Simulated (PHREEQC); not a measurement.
PHREEQC input (Pitzer model, pitzer.dat):

```
SOLUTION 1
  temp 20
  units mol/kgw
  pH 7 charge
  Cl 0.11372
  Sr 0.056
  C(4) 8.8e-06
  Na 1.76e-05
  K 0.00172
END
```

Output (species under 1e-10 mol/kgw left out):

```
Initial solution 1.

-----------------------------Solution composition------------------------------

	Elements           Molality       Moles

	C(4)              8.800e-06   8.800e-06
	Cl                1.137e-01   1.137e-01
	K                 1.720e-03   1.720e-03
	Na                1.760e-05   1.760e-05
	Sr                5.600e-02   5.600e-02

----------------------------Description of solution----------------------------

                                       pH  =   8.863      Charge balance
                                       pe  =   4.000
    Specific Conductance (µS/cm,  20°C)  = 10077
                        Density (g/cm³)  =   1.00604
                               Volume (L)  =   1.00294
                        Activity of water  =   0.997
                 Ionic strength (mol/kgw)  =   1.697e-01
                       Mass of water (kg)  =   1.000e+00
                 Total alkalinity (eq/kg)  =   1.760e-05
                       Total CO2 (mol/kg)  =   8.800e-06
                       Temperature (°C)  =  20.00
                  Electrical balance (eq)  =   1.564e-11
 Percent error, 100*(Cat-|An|)/(Cat+|An|)  =   0.00
                               Iterations  =  11
                         Gamma iterations  =   3
                      Osmotic coefficient  =   0.86305
                         Density of water  =   0.99820
                                  Total H  = 1.110124e+02
                                  Total O  = 5.550625e+01

----------------------------Distribution of species----------------------------

                                                    MacInnes  MacInnes
                                MacInnes       Log       Log       Log    mole V
   Species          Molality    Activity  Molality  Activity     Gamma  cm³/mol

   OH-             7.944e-06   4.982e-06    -5.100    -5.303    -0.203     -3.80
   H+              1.764e-09   1.371e-09    -8.754    -8.863    -0.110      0.00
   H2O             5.551e+01   9.973e-01     1.744    -0.001     0.000     18.05
C(4)          8.800e-06
   HCO3-           7.909e-06   5.117e-06    -5.102    -5.291    -0.189     24.98
   CO3-2           8.747e-07   1.535e-07    -6.058    -6.814    -0.756     -2.84
   CO2             1.655e-08   1.654e-08    -7.781    -7.782    -0.000     34.19
Cl            1.137e-01
   Cl-             1.137e-01   8.298e-02    -0.944    -1.081    -0.137     18.25
K             1.720e-03
   K+              1.720e-03   1.282e-03    -2.764    -2.892    -0.128      9.14
Na            1.760e-05
   Na+             1.760e-05   1.338e-05    -4.754    -4.874    -0.119     -1.24
Sr            5.600e-02
   Sr+2            5.600e-02   1.940e-02    -1.252    -1.712    -0.460    -16.91

------------------------------Saturation indices-------------------------------

  Phase               SI** log IAP   log K(293 K,   1 atm)

  CO2(g)           -6.37     -7.78   -1.41  CO2
  H2O(g)           -1.63     -0.00    1.63  H2O
  Halite           -7.52     -5.95    1.57  NaCl
  Kalicinite       -8.63    -18.57   -9.94  KHCO3
  Nahcolite        -9.81    -20.55  -10.74  NaHCO3
  Natron          -15.75    -16.57   -0.82  Na2CO3:10H2O
  Sylvite          -4.82     -3.97    0.84  KCl
  Trona           -25.73    -37.11  -11.38  Na3H(CO3)2:2H2O

**For a gas, SI = log10(fugacity). Fugacity = pressure * phi / 1 atm.
  For ideal gases, phi = 1.
```

This is a speciation only: nothing precipitates in the calculation. Complexes and solids missing from the database can't appear. Rows of some solids may be left out of the saturation table. The pe isn't typed and stays at its default of 4, so the indices of metals, sulfur and redox gases mean little.
